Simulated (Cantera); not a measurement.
Feed: 1 mol Al₂O₃, a varied amount of MgO, 0.19 mol H₂O, equilibrated at 1875 K and 0.000290 bar.

These are equilibrium values from Cantera (NASA tables, ideal gas, pure condensed phases), not measurements of a reactor. Candidate condensed phases: Al, Al₂O₃, H₂O, Mg, MgAl₂O₄, MgO, Mg(OH)₂; 25 gas species. Mutual solubility and eutectic melting of coexisting phases are not modelled. Condensed phases not in the tables: alloys, solid solutions and most ternary compounds. The numbers say what is thermodynamically allowed, not how fast it happens.

Task: At 1.5 mol MgO, list the 5 most abundant gas species with their mole fractions, and the condensed phases.

Result: H₂O 0.916, H₂ 0.0416, O₂ 0.0186, OH 0.0135, H 0.00785. Condensed: MgAl₂O₄(s) + MgO(s).
